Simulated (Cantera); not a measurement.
An isothermal, constant-pressure homogeneous reactor starts with 0.585 % C2H6, 0.287 % O2, 99.1 % N2, equivalence ratio 7.1, at 1423 K and 1.01 bar.

Detailed kinetics in Cantera: GRI-Mech 3.0 (53 species, 325 reactions). GRI-Mech 3.0 stops at C3 and has no aromatics, soot or wall deposition, so with more carbon than oxygen in the feed, carbon stays in small species such as C2H2 where larger ones or solid carbon would form.

**Question.** Predict: x(C2H6) at 10.0 s; x(H2O) at 10.0 s; x(HCN) at 10.0 s.

**Answer.** x(C2H6) at 10.0 s: 1.22e-7 (gas-phase equilibrium 3.15e-10)
x(H2O) at 10.0 s: 0.00224 (gas-phase equilibrium 4.56e-9)
x(HCN) at 10.0 s: 7.94e-7 (gas-phase equilibrium 0.00552)
